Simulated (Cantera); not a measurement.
Input: 1 mol SiO2, a varied amount of F2, 41 mol H2, at 17.0 mbar.

Cantera equilibrium calculation (NASA polynomials, part measured and part estimated; ideal gas, pure solids and liquids). Candidate condensed phases: H2O, Si, SiO2; 38 gas species. The tables' values for SiF2, SiF3 are old estimates. The tables hold silica as quartz up to 1696 K and as liquid above; real silica turns to tridymite and cristobalite and melts near 1996 K. Kinetics and transport are ignored.

What condenses at these points (T in K, n(F2) in mol): (1450, 1.5); (775, 4.2); (1075, 4.2); (925, 4.2); (850, 2.5)?


| T (K) | n(F2) in mol | condensed phases | Si condensed (%) |
|---|---|---|---|
| 1450 | 1.5 | SiO2 | 92.4 |
| 775 | 4.2 | gas only | 0.0 |
| 1075 | 4.2 | SiO2 | 39.3 |
| 925 | 4.2 | SiO2 | 11.4 |
| 850 | 2.5 | SiO2 | 40.6 |
